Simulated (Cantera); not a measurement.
Standard-state values (1 bar) from the NASA 1993 polynomials, evaluated with Cantera. Values are per mole of reaction as written; species without (g) are pure solids or liquids, kept so even where they would boil at 1 bar.

Q: Between 300 and 1000 K, where is each reaction favourable under standard conditions?
- N(g) + 2 HgO ⇌ 2 Hg(g) + NO2(g)

A: 
- N(g) + 2 HgO ⇌ 2 Hg(g) + NO2(g): ΔG° is -223 kJ at 300 K and -412 kJ at 1000 K; it stays negative (K > 1). ΔH° is -163 kJ and ΔS° 249 J/K at 1000 K.
